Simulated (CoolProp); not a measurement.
A simple Rankine cycle with CF3OCH3 (HFE-143m): condensing at 324.15 K, boiler at 2.55 MPa, turbine inlet 400 K, turbine efficiency 0.6, pump efficiency 0.6, no recuperator. Each further row changes one setting.

Values from CoolProp's reference Helmholtz-energy equation of state, Akasaka 2012.

```csv
case,thermal efficiency (%),net work (kJ/kg),heat in (kJ/kg),turbine exit temperature (K),volume ratio over the turbine
as stated,4.5,[?],222,[?],2.37
condensing temperature 316.15 K,5.5,12.9,234,368.6,2.93
boiler pressure 1.78 MPa,[?],[?],234,[?],[?]
turbine efficiency 0.5,[?],7.92,222,375.8,2.39
```

Question: Complete the blanks.

Answer: 
- as stated, net work (kJ/kg): 9.97
- as stated, turbine exit temperature (K): 374.0
- boiler pressure 1.78 MPa, thermal efficiency (%): 2.7
- boiler pressure 1.78 MPa, net work (kJ/kg): 6.26
- boiler pressure 1.78 MPa, turbine exit temperature (K): 387.3
- boiler pressure 1.78 MPa, volume ratio over the turbine: 1.58
- turbine efficiency 0.5, thermal efficiency (%): 3.6
